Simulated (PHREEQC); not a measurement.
Predominance of Ag at 25 °C: total Ag 3e-06 mol/kgw, Cl 0.00033, in an inert sodium salt; pH is set by adding NaOH or an inert acid, and the ionic strength runs from 0.10 to 0.24 mol/kgw over the map. No CO2 enters from the air. The second axis is pe, inside the stability field of water, with full redox equilibrium. Solids allowed: Cerargyrite, Ag2O, AgMetal. Others were left out.  Each point names the form that holds most of the Ag.

Model: ion-association model, wateq4f.dat, run in PHREEQC.

Question: Which form predominates at each of these points? (1) pH 11, pe -8.5 (Eh -0.50 V); (2) pH 2, pe 17 (Eh 1.01 V); (3) pH 4, pe 9.5 (Eh 0.56 V); (4) pH 4, pe 0.5 (Eh 0.03 V).

Answer: (1) AgMetal (solid); (2) Cerargyrite (solid); (3) Cerargyrite (solid); (4) AgMetal (solid).

Phases and species missing from the database can't appear, and slow reactions may keep a real system off this map.  Bromine and chlorine redox is not in the database.
